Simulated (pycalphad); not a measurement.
CALPHAD calculation (pycalphad, COST 507 light-alloy database (1999)), 1 atm. The database dates from 1999; later assessments differ in places, in temperatures and in the compounds included.

Problem. Which phases does Al-35 at.% Ti hold at 1277 °C, with what compositions and amounts?

Solution. AL11TI5 with 32.0 at.% Ti and ALTI with 38.5 at.% Ti. The lever rule gives (35 − 32.0)/(38.5 − 32.0) = 0.46 of ALTI and 0.54 of AL11TI5.

Problem. Which phases does Al-14 at.% Ti hold at 1277 °C, with what compositions and amounts?

Solution. liquid with 11.1 at.% Ti and AL3M_D022 with 25.3 at.% Ti. The lever rule gives (14 − 11.1)/(25.3 − 11.1) = 0.21 of AL3M_D022 and 0.79 of liquid.

Problem. Which phases does Al-37 at.% Ti hold at 997 °C, with what compositions and amounts?

Solution. AL2TI with 33.3 at.% Ti and ALTI with 40.1 at.% Ti. The lever rule gives (37 − 33.3)/(40.1 − 33.3) = 0.54 of ALTI and 0.46 of AL2TI.

Problem. Which phases does Al-17 at.% Ti hold at 507 °C, with what compositions and amounts?

Solution. fcc with 0.28 at.% Ti and AL3M_D022 with 25.0 at.% Ti. The lever rule gives (17 − 0.3)/(25.0 − 0.3) = 0.68 of AL3M_D022 and 0.32 of fcc.

Database names, with the compositions (at.%) that they take in these runs: ALTI: Al 48-62 Ti 38-52; AL3M_D022: Al 73-75 Ti 25-27; AL11TI5: Al 68 Ti 32; AL2TI: Al 67 Ti 33.
